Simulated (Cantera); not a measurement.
Predominance diagram of Cu at 327 °C against the partial pressures of O2 and F2 (log10, bar). Source: NASA polynomial tables (part measured, part estimated), evaluated in Cantera. Candidates: Cu(s), CuF2(s), CuO(s), Cu2O(s). Only these pure phases compete in this equilibrium. 

```
log p(F2) \ log p(O2)
        columns: -59, -54.4, -49.8, -45.2, -40.5, -35.9, -31.3, -26.7, -22.1, -17.5, -12.8, -8.2, -3.6, 1
      0  A A A A A A A A A A A A A A
   -4.1  A A A A A A A A A A A A A A
   -8.2  A A A A A A A A A A A A A A
  -12.3  A A A A A A A A A A A A A A
  -16.4  A A A A A A A A A A A A A A
  -20.5  A A A A A A A A A A A A A A
  -24.6  A A A A A A A A A A A A A A
  -28.7  A A A A A A A A A A A A A A
  -32.8  A A A A A A A A A A A A B B
  -36.9  A A A A A A A A A A B B B B
    -41  C C C C C C C C C D B B B B
```

A: CuF2(s); B: CuO(s); C: Cu(s); D: Cu2O(s).
